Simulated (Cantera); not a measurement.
Cantera run:

```python
import numpy as np
import cantera as ct

gas_names = [...]  # 136 gases of nasa_gas.yaml made of C, H, N, O
cond_names = """
    C(gr) C6H6(L) C7H8(L) C8H18(L),n-octa H2O(s) H2O(L)
""".split()


# ... load() reads the species with a 1 bar reference pressure and builds the phases ...
atoms = {
    'C2H6': {'C': 2, 'H': 6},
    'O2': {'O': 2},
    'N2': {'N': 2},
}
top_T = {'C(gr)': 4500}  # K; cautious upper limits of use, not melting points


# ... equilibrate(T, P, feed) seeds the gas with the atoms and calls Mixture.equilibrate('TP', solver="vcs", rtol=1e-11, max_steps=5000) ...
results = []
feed = {'C2H6': 1, 'O2': 0.0092, 'N2': 2.5}  # mol
T = 898.15  # K
P = 10000  # Pa
mix = equilibrate(T, P, feed)
results.append((T, P, feed, dict(zip(mix.species_names, mix.species_moles))))
print(gas.report(threshold=1e-06))
for i in range(1, mix.n_phases):
    print(f"{mix.phase(i).name:16s} {mix.phase_moles(i):12.5e} mol")
```

It prints:

```
       temperature   898.15 K
          pressure   10000 Pa
           density   0.018901 kg/m^3
  mean mol. weight   14.115 kg/kmol
   phase of matter   gas

                          1 kg             1 kmol
                     ---------------   ---------------
          enthalpy        1.1974e+06          1.69e+07  J
   internal energy         6.683e+05        9.4327e+06  J
           entropy             15415        2.1758e+05  J/K
    Gibbs function       -1.2648e+07       -1.7852e+08  J
 heat capacity c_p              2218             31307  J/K
 heat capacity c_v              1629             22992  J/K

                      mass frac. Y      mole frac. X     chem. pot. / RT
                     ---------------   ---------------   ---------------
               CH4          0.010221         0.0089924           -41.741
                CO         0.0058739         0.0029599           -48.255
               CO2         1.599e-05        5.1284e-06           -95.133
                H2          0.075748           0.53033           -20.182
               H2O        0.00050486        0.00039555            -67.06
               NH3        3.8747e-05        3.2112e-05           -44.112
                N2            0.9076           0.45728           -27.677
     [ +129 minor]        8.3932e-07        4.3644e-07

C(gr)             1.93463e+00 mol
```

These are equilibrium values from Cantera (NASA tables, ideal gas, pure condensed phases), not measurements of a reactor.
